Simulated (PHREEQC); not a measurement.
PHREEQC input (ion-association model, phreeqc.dat):

```
SOLUTION 1
  temp 60
  units mmol/kgw
  pH 7 charge
END
USE solution 1
INCREMENTAL_REACTIONS true
KINETICS 1
  Quartz
    -formula SiO2
    -m0 1.2
    -parms 7.2 1
  -steps 125000 125000 125000 125000 125000 125000 125000 125000 125000 125000 125000 125000 125000 125000 125000 125000
  -cvode true
EQUILIBRIUM_PHASES 1
  O2(g) -0.68 10
SELECTED_OUTPUT 1
  -reset false
  -pH true
  -pe true
  -ionic_strength true
  -water true
  -kinetic_reactants Quartz
  -totals Si
  -molalities H+ H4SiO4 OH- O2 H3SiO4- H2SiO4-2
  -saturation_indices Quartz
PRINT
  -reset false
END
```

Selected output (columns that matter, 16 of 16 rows; time (s) added in front):

```
time (s)	pH	mu	Si	m_H+	m_H4SiO4	m_OH-	si_Quartz	dk_Quartz
125000	6.5068	3.1156e-07	9.9256e-07	3.1156e-07	9.9131e-07	3.103e-07	-2.4846	-9.9256e-07
250000	6.5059	3.1218e-07	1.9819e-06	3.1218e-07	1.9794e-06	3.0968e-07	-2.1843	-9.8931e-07
375000	6.505	3.1281e-07	2.9679e-06	3.1281e-07	2.9642e-06	3.0907e-07	-2.0089	-9.8607e-07
500000	6.5042	3.1342e-07	3.9508e-06	3.1342e-07	3.9458e-06	3.0846e-07	-1.8847	-9.8284e-07
625000	6.5033	3.1404e-07	4.9304e-06	3.1404e-07	4.9242e-06	3.0786e-07	-1.7885	-9.7962e-07
750000	6.5025	3.1465e-07	5.9068e-06	3.1465e-07	5.8994e-06	3.0726e-07	-1.71	-9.764e-07
875000	6.5016	3.1526e-07	6.88e-06	3.1526e-07	6.8714e-06	3.0666e-07	-1.6438	-9.732e-07
1e+06	6.5008	3.1587e-07	7.85e-06	3.1587e-07	7.8402e-06	3.0608e-07	-1.5865	-9.7001e-07
1.125e+06	6.5	3.1647e-07	8.8169e-06	3.1647e-07	8.8059e-06	3.0549e-07	-1.5361	-9.6684e-07
1.25e+06	6.4992	3.1707e-07	9.7805e-06	3.1707e-07	9.7684e-06	3.0492e-07	-1.491	-9.6367e-07
1.375e+06	6.4983	3.1766e-07	1.0741e-05	3.1766e-07	1.0728e-05	3.0434e-07	-1.4503	-9.6051e-07
1.5e+06	6.4975	3.1826e-07	1.1698e-05	3.1826e-07	1.1684e-05	3.0378e-07	-1.4132	-9.5736e-07
1.625e+06	6.4967	3.1885e-07	1.2653e-05	3.1885e-07	1.2637e-05	3.0322e-07	-1.3792	-9.5422e-07
1.75e+06	6.4959	3.1943e-07	1.3604e-05	3.1943e-07	1.3587e-05	3.0266e-07	-1.3477	-9.5109e-07
1.875e+06	6.4951	3.2002e-07	1.4552e-05	3.2002e-07	1.4534e-05	3.0211e-07	-1.3185	-9.4798e-07
2e+06	6.4943	3.206e-07	1.5497e-05	3.206e-07	1.5478e-05	3.0156e-07	-1.2911	-9.4487e-07
```

Away from 25 °C the constants follow the database's enthalpies or fits; those with neither stay at their 25 °C values.
